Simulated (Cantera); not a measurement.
An adiabatic, constant-volume homogeneous reactor starts with C2H4 : O2 : N2 = 1 : 1.58 : 5.94 (molar parts), equivalence ratio 1.9, at 1450 K and 1350 Torr. Integrator tolerance rtol = 1e-08.

Detailed kinetics in Cantera: GRI-Mech 3.0 (53 species, 325 reactions). GRI-Mech 3.0 was tuned for natural gas; its chemistry of ethylene as a main component is partial and can be far from experiment. Above 3000 K some thermodynamic fits are extrapolated.

| quantity | before | after |
|---|---|---|
| time of steepest temperature rise | 21.9 µs | 16.9 µs |
| temperature at 1.00 s | 3059 K | 3080 K |
| equilibrium temperature | 3059 K | 3080 K |
| x(C2H4) at 1.00 s | <1e-12 (gas-phase equilibrium <1e-12) | <1e-12 (gas-phase equilibrium <1e-12) |
| x(O2) at 1.00 s | 0.000471 (gas-phase equilibrium 0.000471) | 0.000542 (gas-phase equilibrium 0.000542) |
| x(HCO) at 1.00 s | 1.61e-6 (gas-phase equilibrium 1.61e-6) | 1.65e-6 (gas-phase equilibrium 1.65e-6) |
| x(NO) at 1.00 s | 0.00209 (gas-phase equilibrium 0.00209) | 0.00230 (gas-phase equilibrium 0.00230) |
| x(C2H2) at 1.00 s | <1e-12 (gas-phase equilibrium <1e-12) | <1e-12 (gas-phase equilibrium <1e-12) |
| x(H2O) at 1.00 s | 0.0818 (gas-phase equilibrium 0.0818) | 0.0807 (gas-phase equilibrium 0.0807) |
| x(O) at 1.00 s | 0.00142 (gas-phase equilibrium 0.00142) | 0.00165 (gas-phase equilibrium 0.00165) |

What was changed between the two runs?
(A) initial temperature 1450 to 1500 K
(B) initial temperature 1450 to 1650 K
(C) constant pressure in place of constant volume
(D) pressure from 1350 Torr to 5400 Torr

A, initial temperature 1450 to 1500 K
